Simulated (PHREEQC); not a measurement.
Part of a PHREEQC output (ion-association model, wateq4f.dat) (species under 1e-09 mol/kgw left out):

```
Initial solution 1.

-----------------------------Solution composition------------------------------

	Elements           Molality       Moles

	As(5)             1.500e-04   1.500e-04
	B                 1.200e-04   1.200e-04
	C(4)              3.456e-04   3.456e-04  Equilibrium with CO2(g)
	Cl                1.840e-02   1.840e-02
	Cu(2)             9.200e-03   9.200e-03
	Na                6.000e-05   6.000e-05

----------------------------Description of solution----------------------------

                                       pH  =   4.071      Charge balance
                                       pe  =   4.000
                        Activity of water  =   1.000
                 Ionic strength (mol/kgw)  =   2.725e-02
                       Mass of water (kg)  =   1.000e+00
                 Total alkalinity (eq/kg)  =  -9.000e-05
                       Total CO2 (mol/kg)  =   3.456e-04
                       Temperature (°C)  =  25.00
                  Electrical balance (eq)  =   2.253e-13
 Percent error, 100*(Cat-|An|)/(Cat+|An|)  =   0.00
                               Iterations  =  14
                                  Total H  = 1.110132e+02
                                  Total O  = 5.550788e+01

----------------------------Distribution of species----------------------------

                                               Log       Log       Log    mole V
   Species          Molality    Activity  Molality  Activity     Gamma  cm³/mol

   H+              9.669e-05   8.488e-05    -4.015    -4.071    -0.057      0.00
   H2O             5.551e+01   9.995e-01     1.744    -0.000     0.000     18.07
As(5)         1.500e-04
   H2AsO4-         1.477e-04   1.263e-04    -3.831    -3.899    -0.068     (0)
   H3AsO4          2.125e-06   2.138e-06    -5.673    -5.670     0.003     (0)
   HAsO4-2         1.927e-07   1.029e-07    -6.715    -6.988    -0.272     (0)
B             1.200e-04
   H3BO3           1.200e-04   1.208e-04    -3.921    -3.918     0.003     (0)
C(4)          3.456e-04
   CO2             3.383e-04   3.405e-04    -3.471    -3.468     0.003     (0)
   CuHCO3+         5.211e-06   4.455e-06    -5.283    -5.351    -0.068     (0)
   HCO3-           2.072e-06   1.783e-06    -5.684    -5.749    -0.065     (0)
   CuCO3           2.621e-08   2.638e-08    -7.582    -7.579     0.003     (0)
Cl            1.840e-02
   Cl-             1.815e-02   1.544e-02    -1.741    -1.811    -0.070     (0)
   CuCl+           2.429e-04   2.071e-04    -3.615    -3.684    -0.069     (0)
   CuCl2           1.707e-06   1.717e-06    -5.768    -5.765     0.003     (0)
Cu(2)         9.200e-03
   Cu+2            8.949e-03   4.985e-03    -2.048    -2.302    -0.254     (0)
   CuCl+           2.429e-04   2.071e-04    -3.615    -3.684    -0.069     (0)
   CuHCO3+         5.211e-06   4.455e-06    -5.283    -5.351    -0.068     (0)
   CuCl2           1.707e-06   1.717e-06    -5.768    -5.765     0.003     (0)
   CuOH+           6.884e-07   5.870e-07    -6.162    -6.231    -0.069     (0)
   Cu2(OH)2+2      2.823e-07   1.508e-07    -6.549    -6.822    -0.272     (0)
   CuCO3           2.621e-08   2.638e-08    -7.582    -7.579     0.003     (0)
   Cu(OH)2         1.435e-08   1.444e-08    -7.843    -7.840     0.003     (0)
Na            6.000e-05
   Na+             6.000e-05   5.141e-05    -4.222    -4.289    -0.067     (0)

------------------------------Saturation indices-------------------------------

  Phase               SI** log IAP   log K(298 K,   1 atm)

  As2O5(cr)       -19.57    -11.34    8.23  As2O5
  Atacamite        -1.54      5.80    7.34  Cu2(OH)3Cl
  Azurite          -5.87     -2.12    3.75  Cu3(OH)2(CO3)2
  CO2(g)           -2.00     -3.47   -1.47  CO2
  Cu(OH)2          -2.80      5.84    8.64  Cu(OH)2
  Cu3(AsO4)2:6w    -0.92    -36.04  -35.12  Cu3(AsO4)2:6H2O
  CuCO3            -4.68    -14.31   -9.63  CuCO3
  H2(g)           -16.14    -19.29   -3.15  H2
  H2O(g)           -1.51     -0.00    1.51  H2O
  Halite           -7.68     -6.10    1.58  NaCl
  Malachite        -3.29      1.86    5.15  Cu2(OH)2CO3
  Melanothallite   -9.66     -5.93    3.73  CuCl2
  Nahcolite        -9.49    -10.04   -0.55  NaHCO3
  Natron          -19.28    -20.59   -1.31  Na2CO3:10H2O
  O2(g)           -50.90    -53.80   -2.89  O2
  Tenorite         -1.78      5.84    7.62  CuO
  Thermonatrite   -20.71    -20.58    0.12  Na2CO3:H2O
  Trona           -29.83    -30.62   -0.80  NaHCO3:Na2CO3:2H2O

**For a gas, SI = log10(fugacity). Fugacity = pressure * phi / 1 atm.
  For ideal gases, phi = 1.
```

Question: What share of the Cl does its main species hold, and what mean charge does dissolved Cl carry?

Answer: Cl- holds 99 % of the Cl; over all its species the charge per Cl is -0.97.

No solid was allowed to form. The database has no arsenate complexes of Cu. Rows of some solids may be left out of the saturation table. The pe isn't typed and stays at its default of 4, so the indices of metals, sulfur and redox gases mean little.
